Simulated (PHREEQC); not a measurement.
PHREEQC input (ion-association model, wateq4f.dat):

```
SOLUTION 1
  temp 25
  units mmol/kgw
  pH 2.46
  pe 11.4
  Na 56.7
  K 2.34
  Ca 6.56
  Mg 4.45
  Cl 31
  S(6) 29
  B 0.271
  Fe(3) 0.727
  Zn 0.461
  Al 0.0524
  Pb 0.141
END
```

Output (species under 1e-08 mol/kgw left out):

```
Initial solution 1.

-----------------------------Solution composition------------------------------

	Elements           Molality       Moles

	Al                5.240e-05   5.240e-05
	B                 2.710e-04   2.710e-04
	Ca                6.560e-03   6.560e-03
	Cl                3.100e-02   3.100e-02
	Fe(3)             7.270e-04   7.270e-04
	K                 2.340e-03   2.340e-03
	Mg                4.450e-03   4.450e-03
	Na                5.670e-02   5.670e-02
	Pb                1.410e-04   1.410e-04
	S(6)              2.900e-02   2.900e-02
	Zn                4.610e-04   4.610e-04

----------------------------Description of solution----------------------------

                                       pH  =   2.460
                                       pe  =  11.400
                        Activity of water  =   0.998
                 Ionic strength (mol/kgw)  =   1.015e-01
                       Mass of water (kg)  =   1.000e+00
                 Total alkalinity (eq/kg)  =  -8.731e-03
                       Temperature (°C)  =  25.00
                  Electrical balance (eq)  =   2.879e-03
 Percent error, 100*(Cat-|An|)/(Cat+|An|)  =   1.91
                               Iterations  =   8
                                  Total H  = 1.110206e+02
                                  Total O  = 5.562306e+01

----------------------------Distribution of species----------------------------

                                               Log       Log       Log    mole V
   Species          Molality    Activity  Molality  Activity     Gamma  cm³/mol

   H+              4.204e-03   3.467e-03    -2.376    -2.460    -0.084      0.00
   H2O             5.551e+01   9.978e-01     1.744    -0.001     0.000     18.07
Al            5.240e-05
   AlSO4+          3.689e-05   2.860e-05    -4.433    -4.544    -0.110     (0)
   Al(SO4)2-       8.138e-06   6.311e-06    -5.089    -5.200    -0.110     (0)
   Al+3            7.342e-06   1.296e-06    -5.134    -5.887    -0.753     (0)
   AlHSO4+2        2.371e-08   8.794e-09    -7.625    -8.056    -0.431     (0)
B             2.710e-04
   H3BO3           2.710e-04   2.774e-04    -3.567    -3.557     0.010     (0)
Ca            6.560e-03
   Ca+2            4.251e-03   1.654e-03    -2.372    -2.781    -0.410     (0)
   CaSO4           2.249e-03   2.303e-03    -2.648    -2.638     0.010     (0)
   CaHSO4+         5.993e-05   4.677e-05    -4.222    -4.330    -0.108     (0)
Cl            3.100e-02
   Cl-             3.096e-02   2.362e-02    -1.509    -1.627    -0.117     (0)
   PbCl+           2.083e-05   1.626e-05    -4.681    -4.789    -0.108     (0)
   FeCl+2          1.086e-05   4.065e-06    -4.964    -5.391    -0.427     (0)
   ZnCl+           8.595e-06   6.602e-06    -5.066    -5.180    -0.115     (0)
   PbCl2           5.946e-07   6.087e-07    -6.226    -6.216     0.010     (0)
   FeCl2+          5.497e-07   4.290e-07    -6.260    -6.368    -0.108     (0)
   ZnCl2           1.596e-07   1.633e-07    -6.797    -6.787     0.010     (0)
   PbCl3-          1.464e-08   1.142e-08    -7.835    -7.942    -0.108     (0)
Fe(3)         7.270e-04
   FeSO4+          5.573e-04   4.359e-04    -3.254    -3.361    -0.107     (0)
   Fe(SO4)2-       8.526e-05   6.654e-05    -4.069    -4.177    -0.108     (0)
   Fe+3            3.227e-05   5.698e-06    -4.491    -5.244    -0.753     (0)
   FeOH+2          2.828e-05   1.059e-05    -4.549    -4.975    -0.427     (0)
   FeHSO4+2        1.091e-05   4.047e-06    -4.962    -5.393    -0.431     (0)
   FeCl+2          1.086e-05   4.065e-06    -4.964    -5.391    -0.427     (0)
   Fe(OH)2+        1.281e-06   1.009e-06    -5.892    -5.996    -0.104     (0)
   FeCl2+          5.497e-07   4.290e-07    -6.260    -6.368    -0.108     (0)
   Fe2(OH)2+4      1.595e-07   3.017e-09    -6.797    -8.520    -1.723     (0)
K             2.340e-03
   K+              2.234e-03   1.705e-03    -2.651    -2.768    -0.117     (0)
   KSO4-           1.061e-04   8.357e-05    -3.974    -4.078    -0.104     (0)
Mg            4.450e-03
   Mg+2            2.701e-03   1.095e-03    -2.568    -2.961    -0.392     (0)
   MgSO4           1.749e-03   1.790e-03    -2.757    -2.747     0.010     (0)
Na            5.670e-02
   Na+             5.480e-02   4.284e-02    -1.261    -1.368    -0.107     (0)
   NaSO4-          1.902e-03   1.498e-03    -2.721    -2.824    -0.104     (0)
Pb            1.410e-04
   PbSO4           6.625e-05   6.782e-05    -4.179    -4.169     0.010     (0)
   Pb+2            4.661e-05   1.729e-05    -4.332    -4.762    -0.431     (0)
   PbCl+           2.083e-05   1.626e-05    -4.681    -4.789    -0.108     (0)
   Pb(SO4)2-2      6.696e-06   2.483e-06    -5.174    -5.605    -0.431     (0)
   PbCl2           5.946e-07   6.087e-07    -6.226    -6.216     0.010     (0)
   PbCl3-          1.464e-08   1.142e-08    -7.835    -7.942    -0.108     (0)
S(6)          2.900e-02
   SO4-2           1.881e-02   6.977e-03    -1.726    -2.156    -0.431     (0)
   HSO4-           3.033e-03   2.352e-03    -2.518    -2.629    -0.110     (0)
   CaSO4           2.249e-03   2.303e-03    -2.648    -2.638     0.010     (0)
   NaSO4-          1.902e-03   1.498e-03    -2.721    -2.824    -0.104     (0)
   MgSO4           1.749e-03   1.790e-03    -2.757    -2.747     0.010     (0)
   FeSO4+          5.573e-04   4.359e-04    -3.254    -3.361    -0.107     (0)
   ZnSO4           1.659e-04   1.698e-04    -3.780    -3.770     0.010     (0)
   KSO4-           1.061e-04   8.357e-05    -3.974    -4.078    -0.104     (0)
   Fe(SO4)2-       8.526e-05   6.654e-05    -4.069    -4.177    -0.108     (0)
   PbSO4           6.625e-05   6.782e-05    -4.179    -4.169     0.010     (0)
   CaHSO4+         5.993e-05   4.677e-05    -4.222    -4.330    -0.108     (0)
   AlSO4+          3.689e-05   2.860e-05    -4.433    -4.544    -0.110     (0)
   Zn(SO4)2-2      2.597e-05   9.631e-06    -4.586    -5.016    -0.431     (0)
   FeHSO4+2        1.091e-05   4.047e-06    -4.962    -5.393    -0.431     (0)
   Al(SO4)2-       8.138e-06   6.311e-06    -5.089    -5.200    -0.110     (0)
   Pb(SO4)2-2      6.696e-06   2.483e-06    -5.174    -5.605    -0.431     (0)
   AlHSO4+2        2.371e-08   8.794e-09    -7.625    -8.056    -0.431     (0)
Zn            4.610e-04
   Zn+2            2.604e-04   1.038e-04    -3.584    -3.984    -0.399     (0)
   ZnSO4           1.659e-04   1.698e-04    -3.780    -3.770     0.010     (0)
   Zn(SO4)2-2      2.597e-05   9.631e-06    -4.586    -5.016    -0.431     (0)
   ZnCl+           8.595e-06   6.602e-06    -5.066    -5.180    -0.115     (0)
   ZnCl2           1.596e-07   1.633e-07    -6.797    -6.787     0.010     (0)

------------------------------Saturation indices-------------------------------

  Phase               SI** log IAP   log K(298 K,   1 atm)

  Al(OH)3(a)       -9.31      1.49   10.80  Al(OH)3
  AlumK            -7.81    -12.98   -5.17  KAl(SO4)2:12H2O
  Alunite          -8.59     -9.99   -1.40  KAl3(SO4)2(OH)6
  Anglesite         0.87     -6.92   -7.79  PbSO4
  Basaluminite    -23.81     -1.11   22.70  Al4(OH)10SO4
  Bianchite        -4.38     -6.15   -1.76  ZnSO4:6H2O
  Boehmite         -7.09      1.49    8.58  AlOOH
  Brucite         -14.88      1.96   16.84  Mg(OH)2
  Cotunnite        -3.25     -8.02   -4.77  PbCl2
  Diaspore         -5.39      1.49    6.88  AlOOH
  Epsomite         -2.98     -5.12   -2.14  MgSO4:7H2O
  Fe(OH)2.7Cl.3     3.95      0.91   -3.04  Fe(OH)2.7Cl0.3
  Fe(OH)3(a)       -2.76      2.13    4.89  Fe(OH)3
  Gibbsite         -6.62      1.49    8.11  Al(OH)3
  Goethite          3.13      2.13   -1.00  FeOOH
  Goslarite        -4.19     -6.15   -1.96  ZnSO4:7H2O
  Gypsum           -0.36     -4.94   -4.58  CaSO4:2H2O
  H2(g)           -27.72    -30.87   -3.15  H2
  H2O(g)           -1.51     -0.00    1.51  H2O
  Halite           -4.58     -2.99    1.58  NaCl
  Hematite          8.28      4.27   -4.01  Fe2O3
  Jarosite(ss)      1.87     -7.96   -9.83  (K0.77Na0.03H0.2)Fe3(SO4)2(OH)6
  Jarosite-K        1.15     -8.06   -9.21  KFe3(SO4)2(OH)6
  Jarosite-Na      -1.38     -6.66   -5.28  NaFe3(SO4)2(OH)6
  JarositeH        -2.36     -7.75   -5.39  (H3O)Fe3(SO4)2(OH)6
  Jurbanite        -2.35     -5.58   -3.23  AlOHSO4
  Larnakite        -6.48     -6.76   -0.28  PbO:PbSO4
  Litharge        -12.56      0.16   12.72  PbO
  Maghemite        -2.12      4.27    6.39  Fe2O3
  Massicot        -12.75      0.16   12.91  PbO
  Minium          -45.50     28.19   73.69  Pb3O4
  Mirabilite       -3.79     -4.90   -1.11  Na2SO4:10H2O
  O2(g)           -27.75    -30.64   -2.89  O2
  Pb(BO2)2        -14.56     -6.95    7.61  Pb(BO2)2
  Pb(OH)2          -7.99      0.16    8.15  Pb(OH)2
  Pb2O(OH)2       -25.89      0.31   26.20  PbO:Pb(OH)2
  Pb2O3           -33.01     28.03   61.04  Pb2O3
  Pb3O2SO4        -17.01     -6.61   10.40  PbSO4:2PbO
  Pb4(OH)6SO4     -27.55     -6.45   21.10  Pb4(OH)6SO4
  Pb4O3SO4        -28.55     -6.45   22.10  PbSO4:3PbO
  PbMetal         -31.83    -27.56    4.27  Pb
  PbO:0.3H2O      -12.82      0.16   12.98  PbO:0.33H2O
  Plattnerite     -21.42     27.88   49.30  PbO2
  Portlandite     -20.66      2.14   22.80  Ca(OH)2
  Thenardite       -4.71     -4.89   -0.18  Na2SO4
  Zincite(c)      -10.20      0.94   11.14  ZnO
  Zincosite        -9.15     -6.14    3.01  ZnSO4
  Zn(OH)2-a       -11.52      0.93   12.45  Zn(OH)2
  Zn(OH)2-b       -10.82      0.93   11.75  Zn(OH)2
  Zn(OH)2-c       -11.27      0.93   12.20  Zn(OH)2
  Zn(OH)2-e       -10.57      0.93   11.50  Zn(OH)2
  Zn(OH)2-g       -10.78      0.93   11.71  Zn(OH)2
  Zn2(OH)2SO4     -12.71     -5.21    7.50  Zn2(OH)2SO4
  Zn2(OH)3Cl      -17.42     -2.22   15.20  Zn2(OH)3Cl
  Zn3O(SO4)2      -30.36    -11.34   19.02  ZnO:2ZnSO4
  Zn4(OH)6SO4     -31.74     -3.34   28.40  Zn4(OH)6SO4
  Zn5(OH)8Cl2     -42.00     -3.50   38.50  Zn5(OH)8Cl2
  ZnCl2           -14.27     -7.24    7.03  ZnCl2
  ZnMetal         -52.54    -26.78   25.76  Zn
  ZnO(a)          -10.37      0.94   11.31  ZnO
  ZnSO4:H2O        -5.57     -6.14   -0.57  ZnSO4:H2O

**For a gas, SI = log10(fugacity). Fugacity = pressure * phi / 1 atm.
  For ideal gases, phi = 1.
```

This is a speciation only: nothing precipitates in the calculation. Examples of supersaturated solids here: Anglesite, Jarosite-K. Others may be too. Rows of some solids may be left out of the saturation table.
